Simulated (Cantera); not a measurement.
Input: 1 mol SiH₄, 1.5 mol HCl, 4.3 mol H₂, 0.0044 mol C₃H₈.

Points: T (K) = 1273, 1423, 1573, 1723, 1873, 2023, 2173, 2323, 2473; P (Pa) = 100, 220, 460, 1000, 2200, 4600, 10000, 22000, 46000, 100000.

Cantera's Mixture.equilibrate('TP', solver="vcs", rtol=1e-11, max_steps=5000) on the NASA tables stopped like this:

```
ERROR: FAILURE its = 5001!

*******************************************************************************
CanteraError thrown by MultiPhase::equilibrate:
VCS solver failed. Return code: -1
*******************************************************************************
```

**Question.** What got this run through?

**Answer.** Several could match; the one computed here: The failure is numerical, not chemical. The same input converged with solver="gibbs", rtol=1e-10, max_steps=50000, and the result passed a check of the equilibrium conditions:
```
   1273        100  Si(cr) + SiC(b)
   1423        100  Si(cr) + SiC(b)
   1573        100  Si(cr) + SiC(b)
   1723        100  Si(L) + SiC(b)
   1873        100  Si(L) + SiC(b)
   2023        100  Si(L)
   2173        100  gas only
   2323        100  gas only
   2473        100  gas only
   1273        220  Si(cr) + SiC(b)
   1423        220  Si(cr) + SiC(b)
   1573        220  Si(cr) + SiC(b)
   1723        220  Si(L) + SiC(b)
   1873        220  Si(L) + SiC(b)
   2023        220  Si(L) + SiC(b)
   2173        220  gas only
   2323        220  gas only
   2473        220  gas only
   1273        460  Si(cr) + SiC(b)
   1423        460  Si(cr) + SiC(b)
   1573        460  Si(cr) + SiC(b)
   1723        460  Si(L) + SiC(b)
   1873        460  Si(L) + SiC(b)
   2023        460  Si(L) + SiC(b)
   2173        460  Si(L)
   2323        460  gas only
   2473        460  gas only
   1273       1000  Si(cr) + SiC(b)
   1423       1000  Si(cr) + SiC(b)
   1573       1000  Si(cr) + SiC(b)
   1723       1000  Si(L) + SiC(b)
   1873       1000  Si(L) + SiC(b)
   2023       1000  Si(L) + SiC(b)
   2173       1000  Si(L)
   2323       1000  gas only
   2473       1000  gas only
   1273       2200  Si(cr) + SiC(b)
   1423       2200  Si(cr) + SiC(b)
   1573       2200  Si(cr) + SiC(b)
   1723       2200  Si(L) + SiC(b)
   1873       2200  Si(L) + SiC(b)
   2023       2200  Si(L) + SiC(b)
   2173       2200  Si(L) + SiC(b)
   2323       2200  Si(L)
   2473       2200  gas only
   1273       4600  Si(cr) + SiC(b)
   1423       4600  Si(cr) + SiC(b)
   1573       4600  Si(cr) + SiC(b)
   1723       4600  Si(L) + SiC(b)
   1873       4600  Si(L) + SiC(b)
   2023       4600  Si(L) + SiC(b)
   2173       4600  Si(L) + SiC(b)
   2323       4600  Si(L)
   2473       4600  gas only
   1273      1e+04  Si(cr) + SiC(b)
   1423      1e+04  Si(cr) + SiC(b)
   1573      1e+04  Si(cr) + SiC(b)
   1723      1e+04  Si(L) + SiC(b)
   1873      1e+04  Si(L) + SiC(b)
   2023      1e+04  Si(L) + SiC(b)
   2173      1e+04  Si(L) + SiC(b)
   2323      1e+04  Si(L) + SiC(b)
   2473      1e+04  Si(L)
   1273    2.2e+04  Si(cr) + SiC(b)
   1423    2.2e+04  Si(cr) + SiC(b)
   1573    2.2e+04  Si(cr) + SiC(b)
   1723    2.2e+04  Si(L) + SiC(b)
   1873    2.2e+04  Si(L) + SiC(b)
   2023    2.2e+04  Si(L) + SiC(b)
   2173    2.2e+04  Si(L) + SiC(b)
   2323    2.2e+04  Si(L) + SiC(b)
   2473    2.2e+04  Si(L)
   1273    4.6e+04  Si(cr) + SiC(b)
   1423    4.6e+04  Si(cr) + SiC(b)
   1573    4.6e+04  Si(cr) + SiC(b)
   1723    4.6e+04  Si(L) + SiC(b)
   1873    4.6e+04  Si(L) + SiC(b)
   2023    4.6e+04  Si(L) + SiC(b)
   2173    4.6e+04  Si(L) + SiC(b)
   2323    4.6e+04  Si(L) + SiC(b)
   2473    4.6e+04  Si(L)
   1273      1e+05  Si(cr) + SiC(b)
   1423      1e+05  Si(cr) + SiC(b)
   1573      1e+05  Si(cr) + SiC(b)
   1723      1e+05  Si(L) + SiC(b)
   1873      1e+05  Si(L) + SiC(b)
   2023      1e+05  Si(L) + SiC(b)
   2173      1e+05  Si(L) + SiC(b)
   2323      1e+05  Si(L) + SiC(b)
   2473      1e+05  Si(L) + SiC(b)
```

The gas is ideal and each condensed phase is pure. Mutual solubility and eutectic melting of coexisting phases are not modelled. The tables' values for SiCl3 are old estimates.
